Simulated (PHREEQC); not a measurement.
PHREEQC input (ion-association model, wateq4f.dat):

```
SOLUTION 1
  temp 25
  units mol/kgw
  pH 7 charge
  Cl 0.086
  S(6) 0.0007
  Cu(2) 0.0007
END
```

Output (species under 1e-12 mol/kgw left out):

```
Initial solution 1.

-----------------------------Solution composition------------------------------

	Elements           Molality       Moles

	Cl                8.600e-02   8.600e-02
	Cu(2)             7.000e-04   7.000e-04
	S(6)              7.000e-04   7.000e-04

----------------------------Description of solution----------------------------

                                       pH  =   1.149      Charge balance
                                       pe  =   4.000
                        Activity of water  =   0.997
                 Ionic strength (mol/kgw)  =   8.758e-02
                       Mass of water (kg)  =   1.000e+00
                 Total alkalinity (eq/kg)  =  -8.600e-02
                       Temperature (°C)  =  25.00
                  Electrical balance (eq)  =   1.241e-17
 Percent error, 100*(Cat-|An|)/(Cat+|An|)  =   0.00
                               Iterations  =  10
                                  Total H  = 1.110984e+02
                                  Total O  = 5.550902e+01

----------------------------Distribution of species----------------------------

                                               Log       Log       Log    mole V
   Species          Molality    Activity  Molality  Activity     Gamma  cm³/mol

   H+              8.546e-02   7.100e-02    -1.068    -1.149    -0.081      0.00
   H2O             5.551e+01   9.971e-01     1.744    -0.001     0.000     18.07
Cl            8.600e-02
   Cl-             8.594e-02   6.651e-02    -1.066    -1.177    -0.111     (0)
   CuCl+           6.062e-05   4.720e-05    -4.217    -4.326    -0.109     (0)
   CuCl2           1.652e-06   1.686e-06    -5.782    -5.773     0.009     (0)
   CuCl3-          5.110e-10   3.978e-10    -9.292    -9.400    -0.109     (0)
Cu(2)         7.000e-04
   Cu+2            6.345e-04   2.637e-04    -3.198    -3.579    -0.381     (0)
   CuCl+           6.062e-05   4.720e-05    -4.217    -4.326    -0.109     (0)
   CuSO4           3.236e-06   3.302e-06    -5.490    -5.481     0.009     (0)
   CuCl2           1.652e-06   1.686e-06    -5.782    -5.773     0.009     (0)
   CuCl3-          5.110e-10   3.978e-10    -9.292    -9.400    -0.109     (0)
   CuOH+           4.756e-11   3.703e-11   -10.323   -10.431    -0.109     (0)
S(6)          7.000e-04
   HSO4-           5.392e-04   4.234e-04    -3.268    -3.373    -0.105     (0)
   SO4-2           1.576e-04   6.133e-05    -3.803    -4.212    -0.410     (0)
   CuSO4           3.236e-06   3.302e-06    -5.490    -5.481     0.009     (0)

------------------------------Saturation indices-------------------------------

  Phase               SI** log IAP   log K(298 K,   1 atm)

  Antlerite       -18.65    -10.36    8.29  Cu3(OH)4SO4
  Atacamite       -12.23     -4.89    7.34  Cu2(OH)3Cl
  Brochantite     -26.98    -11.64   15.34  Cu4(OH)6SO4
  Chalcanthite     -5.16     -7.80   -2.64  CuSO4:5H2O
  Cu(OH)2          -9.92     -1.28    8.64  Cu(OH)2
  CuOCuSO4        -20.60     -9.07   11.53  CuO:CuSO4
  CuSO4           -10.80     -7.79    3.01  CuSO4
  H2(g)           -10.30    -13.45   -3.15  H2
  H2O(g)           -1.51     -0.00    1.51  H2O
  Langite         -28.43    -11.64   16.79  Cu4(OH)6SO4:H2O
  Melanothallite   -9.66     -5.93    3.73  CuCl2
  O2(g)           -62.60    -65.49   -2.89  O2
  Tenorite         -8.90     -1.28    7.62  CuO

**For a gas, SI = log10(fugacity). Fugacity = pressure * phi / 1 atm.
  For ideal gases, phi = 1.
```

Precipitation was switched off in this run. Complexes and solids missing from the database can't appear. Rows of some solids may be left out of the saturation table. The pe isn't typed and stays at its default of 4, so the indices of metals, sulfur and redox gases mean little.
